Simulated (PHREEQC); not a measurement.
Predominance of As at 25 °C: total As 3e-08 mol/kgw, in an inert sodium salt; pH is set by adding NaOH or an inert acid, and the ionic strength runs from 0.010 to 0.15 mol/kgw over the map. No CO2 enters from the air. The second axis is pe, inside the stability field of water, with full redox equilibrium. The run lets Arsenolite, As_native precipitate or redissolve, and no other solid.  Each point names the form that holds most of the As.

Equilibrium calculation in PHREEQC: ion-association model, wateq4f.dat.

### Question
Which form predominates at each of these points? (1) pH 13, pe 2 (Eh 0.12 V); (2) pH 1, pe 12.5 (Eh 0.74 V); (3) pH 1, pe 3.5 (Eh 0.21 V); (4) pH 9, pe 0.5 (Eh 0.03 V); (5) pH 10, pe 2 (Eh 0.12 V); (6) pH 13, pe 5 (Eh 0.30 V).

### Answer
(1) AsO4-3; (2) H3AsO4 (aq); (3) H3AsO3 (aq); (4) HAsO4-2; (5) HAsO4-2; (6) AsO4-3.

Phases and species missing from the database can't appear, and slow reactions may keep a real system off this map.
